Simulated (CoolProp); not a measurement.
100 sccm (0 °C, 1 atm) of nitrogen bubbles through liquid acetone at 297.7 K and leaves saturated at a total pressure of 0.15 MPa (ideal gas phase). Each further row changes one setting.

Model: reference Helmholtz-energy equation of state, Lemmon 2006, in CoolProp. It is a short technical equation, of lower accuracy than the large ones.

```json
[
 {"case": "as stated", "vapour pressure (kPa)": "30.1", "mole fraction of vapour": "0.201", "delivery (mg/min)": "65.1", "delivery (sccm)": "25.1", "change of delivery for a bath 1 K warmer (%)": "?"},
 {"case": "bath temperature 302.7 K", "vapour pressure (kPa)": "37.3", "mole fraction of vapour": "0.248", "delivery (mg/min)": "?", "delivery (sccm)": "33.0", "change of delivery for a bath 1 K warmer (%)": "5.7"},
 {"case": "total pressure 0.3 MPa", "vapour pressure (kPa)": "30.1", "mole fraction of vapour": "0.100", "delivery (mg/min)": "28.9", "delivery (sccm)": "11.2", "change of delivery for a bath 1 K warmer (%)": "?"}
]
```

Q: Complete the blanks.

A: 
- as stated, change of delivery for a bath 1 K warmer (%): 5.6
- bath temperature 302.7 K, delivery (mg/min): 85.6
- total pressure 0.3 MPa, change of delivery for a bath 1 K warmer (%): 4.9
